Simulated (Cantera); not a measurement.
Cantera run:

```python
import numpy as np
import cantera as ct

gas_names = """
    C CN CO CO2 C2 CCN CNC C2N2 C2O C3 C3O2 C4 C4N2 C5 N NCO NO NO2 NO3 N2 N2O O O2 O3 Si SiC SiC2 SiN
    SiO SiO2 Si2 Si2C Si2N Si3
""".split()
cond_names = """
    C(gr) Si(cr) Si(L) SiC(b) SiO2(Lqz) SiO2(hqz) SiO2(L) Si2N2O(s) Si3N4(a)
""".split()


# ... load() reads the species with a 1 bar reference pressure and builds the phases ...
atoms = {
    'SiC': {'Si': 1, 'C': 1},
    'CO2': {'C': 1, 'O': 2},
    'N2': {'N': 2},
}
top_T = {'C(gr)': 4500, 'SiC(b)': 3050, 'Si2N2O(s)': 2100, 'Si3N4(a)': 2400}  # K; cautious upper limits of use, not melting points


# ... equilibrate(T, P, feed) seeds the gas with the atoms and calls Mixture.equilibrate('TP', solver="vcs", rtol=1e-11, max_steps=5000) ...
results = []
feed = {'SiC': 1, 'CO2': 0.025, 'N2': 1.2}  # mol
T = 1400  # K
P = 280000  # Pa
mix = equilibrate(T, P, feed)
results.append((T, P, feed, dict(zip(mix.species_names, mix.species_moles))))
x = sorted(zip(gas.X, gas.species_names), reverse=True)
print(f"T = {T:g} K  P = {P:g} Pa  gas = {mix.phase_moles(0):.4g} mol")
print("   x: " + "  ".join(f"{s} {v:.3e}" for v, s in x if v > 1e-05))
print("   condensed (mol): " + ("  ".join(f"{mix.phase(i).name} {mix.phase_moles(i):.4g}"
      for i in range(1, mix.n_phases) if mix.phase_moles(i) > 1e-12) or "none"))
```

Output:

```
T = 1400 K  P = 280000 Pa  gas = 0.55 mol
   x: N2 1.000e+00
   condensed (mol): C(gr) 1.025  Si2N2O(s) 0.05  Si3N4(a) 0.3
```

Cantera equilibrium calculation (NASA polynomials, part measured and part estimated; ideal gas, pure solids and liquids). N2 is the only nitrogen source here; it is nearly inert below about 1500 K, so the nitride shown seldom forms there in practice. Mutual solubility and eutectic melting of coexisting phases are not modelled.
